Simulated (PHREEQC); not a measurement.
Part of a PHREEQC output (ion-association model, wateq4f.dat) (species under 1e-09 mol/kgw left out):

```
Initial solution 1.

-----------------------------Solution composition------------------------------

	Elements           Molality       Moles

	Cl                6.300e-03   6.300e-03
	Ni                2.400e-02   2.400e-02
	S(6)              2.400e-02   2.400e-02

----------------------------Description of solution----------------------------

                                       pH  =   2.480      Charge balance
                                       pe  =   4.000
                        Activity of water  =   0.999
                 Ionic strength (mol/kgw)  =   6.653e-02
                       Mass of water (kg)  =   1.000e+00
                 Total alkalinity (eq/kg)  =  -6.300e-03
                       Temperature (°C)  =  25.00
                  Electrical balance (eq)  =   1.926e-15
 Percent error, 100*(Cat-|An|)/(Cat+|An|)  =   0.00
                               Iterations  =   9
                                  Total H  = 1.110187e+02
                                  Total O  = 5.560222e+01

----------------------------Distribution of species----------------------------

                                               Log       Log       Log    mole V
   Species          Molality    Activity  Molality  Activity     Gamma  cm³/mol

   H+              3.932e-03   3.311e-03    -2.405    -2.480    -0.075      0.00
   H2O             5.551e+01   9.991e-01     1.744    -0.000     0.000     18.07
Cl            6.300e-03
   Cl-             6.193e-03   4.914e-03    -2.208    -2.309    -0.100     (0)
   NiCl+           1.041e-04   8.377e-05    -3.983    -4.077    -0.094     (0)
   NiCl2           1.472e-06   1.495e-06    -5.832    -5.825     0.007     (0)
Ni            2.400e-02
   Ni+2            1.619e-02   6.787e-03    -1.791    -2.168    -0.378     (0)
   NiSO4           7.698e-03   7.817e-03    -2.114    -2.107     0.007     (0)
   NiCl+           1.041e-04   8.377e-05    -3.983    -4.077    -0.094     (0)
   Ni(SO4)2-2      5.916e-06   2.480e-06    -5.228    -5.606    -0.378     (0)
   NiCl2           1.472e-06   1.495e-06    -5.832    -5.825     0.007     (0)
S(6)          2.400e-02
   SO4-2           1.392e-02   5.907e-03    -1.856    -2.229    -0.372     (0)
   NiSO4           7.698e-03   7.817e-03    -2.114    -2.107     0.007     (0)
   HSO4-           2.368e-03   1.902e-03    -2.626    -2.721    -0.095     (0)
   Ni(SO4)2-2      5.916e-06   2.480e-06    -5.228    -5.606    -0.378     (0)

------------------------------Saturation indices-------------------------------

  Phase               SI** log IAP   log K(298 K,   1 atm)

  Bunsenite        -9.66      2.79   12.45  NiO
  H2(g)           -12.96    -16.11   -3.15  H2
  H2O(g)           -1.51     -0.00    1.51  H2O
  Morenosite       -2.04     -4.40   -2.36  NiSO4:7H2O
  Ni(OH)2          -8.01      2.79   10.80  Ni(OH)2
  Ni4(OH)6SO4     -28.02      3.98   32.00  Ni4(OH)6SO4
  O2(g)           -57.27    -60.16   -2.89  O2
  Retgersite       -2.36     -4.40   -2.04  NiSO4:6H2O

**For a gas, SI = log10(fugacity). Fugacity = pressure * phi / 1 atm.
  For ideal gases, phi = 1.
```

Problem. What share of the S does its main species hold, and what mean charge does dissolved S carry?

Solution. SO4-2 holds 58 % of the S; over all its species the charge per S is -1.26.

Precipitation was switched off in this run. Species that the database lacks are ignored. Rows of some solids may be left out of the saturation table. The pe isn't typed and stays at its default of 4, so the indices of metals, sulfur and redox gases mean little.
